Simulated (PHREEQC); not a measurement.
**Polishing slurry liquid**

Consider water at 25 °C with 0.03 mol/kgw H2SO4, 0.0044 mol/kgw Fe(NO3)3 and 0.00058 mol/kgw CO2. Closed to the air; pH follows from the charge balance.

The numbers come from PHREEQC with the ion-association model, wateq4f.dat.

Q: Give the saturation index SI = log(IAP/K) of Goethite (FeOOH), Hematite (Fe2O3), Fe(OH)3(a) (Fe(OH)3), before anything precipitates. Which could form?

A: Goethite +1.12; Hematite +4.24; Fe(OH)3(a) -4.77. Supersaturated: Goethite, Hematite. (pH 1.44.)
